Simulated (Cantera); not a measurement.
Charge: 1 mol SiC, 1.3 mol CO2, a varied amount of N2, held at 1.20 Pa.

Equilibrium computed with Cantera from the NASA thermochemical tables; the gas is ideal and each condensed phase is pure. Candidate condensed phases: C, Si, SiC, SiO2, Si2N2O, Si3N4; 34 gas species. N2 is the only nitrogen source here; it is nearly inert below about 1500 K, so the nitride shown seldom forms there in practice. Mutual solubility and eutectic melting of coexisting phases are not modelled. The numbers say what is thermodynamically allowed, not how fast it happens.

Question: What condenses at these points (T in °C, n(N2) in mol): (627, 19); (1452, 720); (627, 9.1); (627, 9.1); (1077, 170); (702, 350); (1377, 81); (702, 9.1)?

Answer: 
```csv
T (°C),n(N2) in mol,condensed phases,Si condensed (%)
627,19,C + SiO2 + Si2N2O,100.0
1452,720,gas only,0.0
627,9.1,C + SiO2 + Si2N2O,100.0
627,9.1,C + SiO2 + Si2N2O,100.0
1077,170,SiC + Si2N2O,48.3
702,350,C + Si2N2O,100.0
1377,81,SiC,24.6
702,9.1,C + Si2N2O,100.0
```
